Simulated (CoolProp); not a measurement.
The fluid at 298.15 K and 0.0116 MPa is throttled through a valve to 0.00644 MPa with no heat exchange. The same conditions are run with several fluids, on thermodynamics alone (safety and materials aside).

Computed with CoolProp (reference Helmholtz-energy equation of state of each fluid (tetrahydrofuran: Fiedler 2023; acetone: Lemmon 2006; R152A: Outcalt 1996; R143a: Lemmon and Jacobsen 2000; C2F6 (R116): Lemmon 2006)).

| fluid | temperature change (K) | final density (kg/m³) |
|---|---|---|
| tetrahydrofuran | -0.2 | ? |
| acetone | ? | ? |
| R152A | -0.1 | ? |
| R143a | -0.1 | 0.219 |
| C2F6 (R116) | ? | ? |

Complete the blanks.


- tetrahydrofuran, final density (kg/m³): 0.188
- acetone, temperature change (K): -0.7
- acetone, final density (kg/m³): 0.152
- R152A, final density (kg/m³): 0.172
- C2F6 (R116), temperature change (K): -0.0
- C2F6 (R116), final density (kg/m³): 0.359
